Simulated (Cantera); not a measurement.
Cantera with NASA thermochemical tables; ideal gases at 1 bar, condensed phases pure. Values are per mole of reaction as written; species without (g) are pure solids or liquids, kept so even where they would boil at 1 bar.

Cr2O3 + O3(g) → 2 CrO3(g), with ΔH° = 407.4 kJ and ΔS° = 213.3 J/K at 300 K.

**Question.** How far is the shortcut ΔG° ≈ ΔH°(300 K) − T·ΔS°(300 K) from the full temperature-dependent value at 1023, 1098, 1173, 1248, 1323, 1398, 1473, 1548 K?

**Answer.** 
| T (K) | shortcut (kJ) | full (kJ) | difference (kJ) | difference in log10 K |
|---|---|---|---|---|
| 1023 | 189.3 | 205.6 | -16.3 | 0.83 |
| 1098 | 173.3 | 192.3 | -19.0 | 0.90 |
| 1173 | 157.3 | 179.1 | -21.8 | 0.97 |
| 1248 | 141.3 | 166.1 | -24.8 | 1.04 |
| 1323 | 125.3 | 153.1 | -27.9 | 1.10 |
| 1398 | 109.3 | 140.3 | -31.0 | 1.16 |
| 1473 | 93.3 | 127.6 | -34.3 | 1.22 |
| 1548 | 77.3 | 115.0 | -37.7 | 1.27 |
The shortcut ignores the heat-capacity change of the reaction.
